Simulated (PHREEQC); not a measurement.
PHREEQC input (ion-association model, wateq4f.dat):

```
SOLUTION_SPECIES
  PO4-3 + 3H+ = H3PO4  # constants of phreeqc.dat
    -log_k 21.721
    -delta_h -10.1 kJ
SOLUTION 1
  temp 25
  units mol/kgw
  pH 7 charge
  P 0.11
  C(4) 0.00013
  Na 0.01016
  Cl 0.0099
END
```

Output:

```
Initial solution 1.

-----------------------------Solution composition------------------------------

	Elements           Molality       Moles

	C(4)              1.300e-04   1.300e-04
	Cl                9.900e-03   9.900e-03
	Na                1.016e-02   1.016e-02
	P                 1.100e-01   1.100e-01

----------------------------Description of solution----------------------------

                                       pH  =   1.622      Charge balance
                                       pe  =   4.000
                        Activity of water  =   0.997
                 Ionic strength (mol/kgw)  =   3.779e-02
                       Mass of water (kg)  =   1.000e+00
                 Total alkalinity (eq/kg)  =  -1.097e-01
                       Total CO2 (mol/kg)  =   1.300e-04
                       Temperature (°C)  =  25.00
                  Electrical balance (eq)  =  -3.455e-16
 Percent error, 100*(Cat-|An|)/(Cat+|An|)  =  -0.00
                               Iterations  =  12
                                  Total H  = 1.113422e+02
                                  Total O  = 5.594648e+01

----------------------------Distribution of species----------------------------

                                               Log       Log       Log    mole V
   Species          Molality    Activity  Molality  Activity     Gamma  cm³/mol

   H+              2.763e-02   2.390e-02    -1.559    -1.622    -0.063      0.00
   OH-             5.034e-13   4.177e-13   -12.298   -12.379    -0.081     (0)
   H2O             5.551e+01   9.973e-01     1.744    -0.001     0.000     18.07
C(4)          1.300e-04
   CO2             1.300e-04   1.311e-04    -3.886    -3.882     0.004     (0)
   HCO3-           2.884e-09   2.434e-09    -8.540    -8.614    -0.074     (0)
   NaHCO3          1.157e-11   1.167e-11   -10.937   -10.933     0.004     (0)
   CO3-2           9.416e-18   4.775e-18   -17.026   -17.321    -0.295     (0)
   NaCO3-          8.983e-19   7.581e-19   -18.047   -18.120    -0.074     (0)
Cl            9.900e-03
   Cl-             9.900e-03   8.226e-03    -2.004    -2.085    -0.080     (0)
H(0)          8.019e-15
   H2              4.010e-15   4.045e-15   -14.397   -14.393     0.004     (0)
Na            1.016e-02
   Na+             1.016e-02   8.526e-03    -1.993    -2.069    -0.076     (0)
   NaHPO4-         1.204e-09   1.016e-09    -8.919    -8.993    -0.074     (0)
   NaHCO3          1.157e-11   1.167e-11   -10.937   -10.933     0.004     (0)
   NaCO3-          8.983e-19   7.581e-19   -18.047   -18.120    -0.074     (0)
O(0)          0.000e+00
   O2              0.000e+00   0.000e+00   -63.600   -63.596     0.004     (0)
P             1.100e-01
   H3PO4           8.211e-02   8.283e-02    -1.086    -1.082     0.004     (0)
   H2PO4-          2.789e-02   2.354e-02    -1.555    -1.628    -0.074     (0)
   HPO4-2          1.222e-07   6.114e-08    -6.913    -7.214    -0.301     (0)
   NaHPO4-         1.204e-09   1.016e-09    -8.919    -8.993    -0.074     (0)
   PO4-3           5.473e-18   1.153e-18   -17.262   -17.938    -0.676     (0)

------------------------------Saturation indices-------------------------------

  Phase               SI** log IAP   log K(298 K,   1 atm)

  CO2(g)           -2.41     -3.88   -1.47  CO2
  H2(g)           -11.24    -14.39   -3.15  H2
  H2O(g)           -1.51     -0.00    1.51  H2O
  Halite           -5.74     -4.15    1.58  NaCl
  Nahcolite       -10.14    -10.68   -0.55  NaHCO3
  Natron          -20.16    -21.47   -1.31  Na2CO3:10H2O
  O2(g)           -60.70    -63.60   -2.89  O2
  Thermonatrite   -21.59    -21.46    0.12  Na2CO3:H2O
  Trona           -31.35    -32.14   -0.80  NaHCO3:Na2CO3:2H2O

**For a gas, SI = log10(fugacity). Fugacity = pressure * phi / 1 atm.
  For ideal gases, phi = 1.
```

Precipitation was switched off in this run. H3PO4, which wateq4f.dat lacks, is added to it with the constant of phreeqc.dat. Rows of some solids may be left out of the saturation table. The pe isn't typed and stays at its default of 4, so the indices of metals, sulfur and redox gases mean little.
